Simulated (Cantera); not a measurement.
## Thermodynamics of titanium nitride, carbide and oxide coatings, feed Ti(NMe₂)₄ + C₃H₈ + H₂

Input: 1 mol Ti(NMe₂)₄, 0.76 mol C₃H₈, 200 mol H₂, held at 0.100 bar.

Method: chemical equilibrium by Gibbs-energy minimisation in Cantera with the NASA 1993 tables (ideal gas, pure condensed phases). Candidate condensed phases: C, C₆H₆, C₇H₈, C₈H₁₈, Ti, TiC, TiN; 93 gas species. The feed counts by its element totals alone. TiN, TiC: taken at fixed stoichiometry. Condensed phases not in the tables: solid solutions among these carbides, nitrides and lower oxides. The numbers say what is thermodynamically allowed, not how fast it happens.

```tsv
T (K)	x H₂	x N₂	x CH₄	x H	x HCN	x C₂H₂ (acetylene)	x HNC	x NH₃	n C(graphite)	n TiN(s)	n TiC(s)
1048	0.987	0.00696	0.00569	2.43e-8	8.96e-7	3.89e-9	1.85e-9	3.52e-6	9.05	1.00	0
1148	0.991	0.00694	0.00234	2.25e-7	3.38e-6	3.68e-8	1.28e-8	2.02e-6	9.77	1.00	0
1248	0.992	0.00693	0.00110	1.47e-6	1.03e-5	2.41e-7	6.50e-8	1.27e-6	10.0	1.00	0
1348	0.992	0.00692	0.000575	7.29e-6	2.65e-5	1.19e-6	2.59e-7	8.48e-7	10.1	1.00	0
1448	0.990	0.00918	0.000327	2.90e-5	6.89e-5	4.71e-6	9.77e-7	6.88e-7	9.19	0	1.00
1548	0.990	0.00914	0.000201	9.69e-5	0.000140	1.55e-5	2.74e-6	5.07e-7	9.20	0	1.00
1648	0.990	0.00908	0.000131	0.000280	0.000259	4.43e-5	6.77e-6	3.88e-7	9.17	0	1.00
1748	0.990	0.00898	9.01e-5	0.000719	0.000446	0.000112	1.50e-5	3.04e-7	9.11	0	1.00
1848	0.988	0.00883	6.44e-5	0.00167	0.000720	0.000255	3.04e-5	2.45e-7	8.99	0	1.00
1948	0.986	0.00862	4.76e-5	0.00355	0.00110	0.000531	5.68e-5	2.00e-7	8.79	0	1.000
```
x: gas mole fraction; n: condensed amount in mol.

From 1048 K to 1348 K the condensed part is C(graphite) + TiN(s). From 1448 K to 1948 K the condensed part is C(graphite) + TiC(s).
